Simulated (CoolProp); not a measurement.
A single-stage vapour-compression cycle with 1-butene: evaporating at 227.15 K (dew point), condensing at 270.15 K (bubble point), superheat 10 K, subcooling 2 K, compressor efficiency 0.85, no pressure losses. Each further row changes one setting.

Model: reference Helmholtz-energy equation of state, Lemmon 2005, in CoolProp. It is a short technical equation, of lower accuracy than the large ones.

```json
[
 {"case": "as stated", "cooling COP": "3.92", "pressure ratio": "7.33", "discharge temperature (K)": "303.6", "refrigerating effect (kJ/kg)": "354", "volumetric capacity (kJ/m³)": "160"},
 {"case": "evaporating temperature 232.15 K", "cooling COP": "[?]", "pressure ratio": "5.56", "discharge temperature (K)": "299.7", "refrigerating effect (kJ/kg)": "361", "volumetric capacity (kJ/m³)": "210"},
 {"case": "condensing temperature 265.15 K", "cooling COP": "4.51", "pressure ratio": "[?]", "discharge temperature (K)": "297.0", "refrigerating effect (kJ/kg)": "365", "volumetric capacity (kJ/m³)": "165"},
 {"case": "subcooling 7 K", "cooling COP": "4.04", "pressure ratio": "7.33", "discharge temperature (K)": "303.6", "refrigerating effect (kJ/kg)": "365", "volumetric capacity (kJ/m³)": "165"},
 {"case": "superheat 20 K", "cooling COP": "3.90", "pressure ratio": "7.33", "discharge temperature (K)": "314.2", "refrigerating effect (kJ/kg)": "368", "volumetric capacity (kJ/m³)": "[?]"},
 {"case": "compressor efficiency 0.75", "cooling COP": "3.46", "pressure ratio": "7.33", "discharge temperature (K)": "311.2", "refrigerating effect (kJ/kg)": "354", "volumetric capacity (kJ/m³)": "160"}
]
```

Q: Some entries are withheld; supply them.

A: 
- evaporating temperature 232.15 K, cooling COP: 4.61
- condensing temperature 265.15 K, pressure ratio: 6.04
- superheat 20 K, volumetric capacity (kJ/m³): 159
